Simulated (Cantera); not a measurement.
Input: 1 mol SiO2, 0.47 mol CH4, 0.24 mol N2, 0.89 mol C, held at 877 °C and 13.3 mbar.

Cantera equilibrium calculation (NASA polynomials, part measured and part estimated; ideal gas, pure solids and liquids). Candidate condensed phases: C, C6H6, C7H8, C8H18, H2O, Si, SiC, SiO2, Si2N2O, Si3N4; 151 gas species. N2 is the only nitrogen source here; it is nearly inert below about 1500 K, so the nitride shown seldom forms there in practice. Mutual solubility and eutectic melting of coexisting phases are not modelled. The tables hold silica as quartz up to 1696 K and as liquid above; real silica turns to tridymite and cristobalite and melts near 1996 K. Equilibrium is a limit: real reactors are often held back by kinetics, nucleation or transport.

Base state: H2 0.764, N2 0.175, CO 0.0609, CH4 0.000182, H2O 2.91e-5, HCN 1.53e-5 (mole fractions); condensed: C(graphite) + SiO2(β-quartz) + Si2N2O(s).

**Question.** What changes in the equilibrium state with this change: SiO2 replaced by Cu2O?

**Answer.** 
```tsv
species	before	after
CO	0.0609	0.459
H2	0.764	0.431
N2	0.175	0.110
CO2	1.95e-6	0.000111
H2O	2.91e-5	0.000124
CH4	0.000182	5.80e-5
HCN	1.53e-5	9.11e-6
C(graphite), mol	1.28	0.360
SiO2(β-quartz), mol	0.950	0
Si2N2O(s), mol	0.0250	0
Cu(s), mol	0	2.00
```
Further candidate phases: Cu, CuO, Cu(OH)2, Cu2O.
